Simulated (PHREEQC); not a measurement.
Part of a PHREEQC output (ion-association model, phreeqc.dat) (species under 1e-09 mol/kgw left out):

```
Initial solution 1.

-----------------------------Solution composition------------------------------

	Elements           Molality       Moles

	F                 9.945e-01   9.945e-01
	Na                4.700e-04   4.700e-04
	Si                1.400e-02   1.400e-02

----------------------------Description of solution----------------------------

                                       pH  =   1.301      Charge balance
                                       pe  =   4.000
    Specific Conductance (µS/cm,  65°C)  = 37167
                        Density (g/cm³)  =   0.98797
                               Volume (L)  =   1.03267
                        Activity of water  =   0.984
                 Ionic strength (mol/kgw)  =   7.491e-02
                       Mass of water (kg)  =   1.000e+00
                 Total alkalinity (eq/kg)  =  -9.940e-01
                       Temperature (°C)  =  65.00
                  Electrical balance (eq)  =  -4.825e-11
 Percent error, 100*(Cat-|An|)/(Cat+|An|)  =  -0.00
                               Iterations  =  18
                                  Total H  = 1.119504e+02
                                  Total O  = 5.550622e+01

----------------------------Distribution of species----------------------------

                                               Log       Log       Log    mole V
   Species          Molality    Activity  Molality  Activity     Gamma  cm³/mol

   H+              6.044e-02   4.996e-02    -1.219    -1.301    -0.083      0.00
   H2O             5.551e+01   9.837e-01     1.744    -0.007     0.000     18.37
F             9.945e-01
   HF              8.516e-01   8.664e-01    -0.070    -0.062     0.007     13.65
   HF2-            2.596e-02   2.033e-02    -1.586    -1.692    -0.106     22.89
   SiF6-2          1.400e-02   5.395e-03    -1.854    -2.268    -0.414     44.06
   F-              6.948e-03   5.340e-03    -2.158    -2.272    -0.114     -1.64
   NaF             1.115e-06   1.135e-06    -5.953    -5.945     0.007      8.23
Na            4.700e-04
   Na+             4.689e-04   3.692e-04    -3.329    -3.433    -0.104      0.14
   NaF             1.115e-06   1.135e-06    -5.953    -5.945     0.007      8.23
Si            1.400e-02
   SiF6-2          1.400e-02   5.395e-03    -1.854    -2.268    -0.414     44.06

------------------------------Saturation indices-------------------------------

  Phase               SI** log IAP   log K(338 K,   1 atm)

  Chalcedony       -9.07    -12.21   -3.14  SiO2
  H2(g)           -10.77    -13.91   -3.14  H2
  H2O(g)           -0.62     -0.01    0.61  H2O
  O2(g)           -50.12    -53.20   -3.08  O2
  Quartz           -8.75    -12.21   -3.46  SiO2
  SiO2(a)          -9.79    -12.21   -2.42  SiO2

**For a gas, SI = log10(fugacity). Fugacity = pressure * phi / 1 atm.
  For ideal gases, phi = 1.
```

Question: What share of the F does its main species hold, and what mean charge does dissolved F carry?

Answer: HF holds 86 % of the F; over all its species the charge per F is -0.06.

No solid was allowed to form. Constants without temperature data keep their 25 °C values here. SiF6-2 is the database's only silicon fluoride. Rows of some solids may be left out of the saturation table. The pe isn't typed and stays at its default of 4, so the indices of metals, sulfur and redox gases mean little. The printed conductance leaves out ions that have no diffusion coefficient in the database. Solids whose constants lack an enthalpy keep their 25 °C log K in the table.
